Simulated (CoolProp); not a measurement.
The fluid at 298.15 K and 1.71 MPa (liquid) is heated at constant pressure to 350 K. The same conditions are run with several fluids, on thermodynamics alone (safety and materials aside).

Model: reference Helmholtz-energy equation of state of each fluid (chlorine: Thol 2021; propane: Lemmon 2009; isohexane: Lemmon 2006; R1233zd(E): Akasaka 2022; diethyl ether: Thol 2014), in CoolProp.

```
fluid          heat (kJ/kg)  final phase  final density (kg/m³)
-------------  ------------  -----------  ---------------------
chlorine                266          gas             (withheld)
propane          (withheld)          gas                   32.0
isohexane               122       liquid                    601
R1233zd(E)       (withheld)       liquid                   1130
diethyl ether           126       liquid                    646
```

Q: Fill in the missing entries.

A: 
- chlorine, final density (kg/m³): 48.7
- propane, heat (kJ/kg): 419
- R1233zd(E), heat (kJ/kg): 64.3
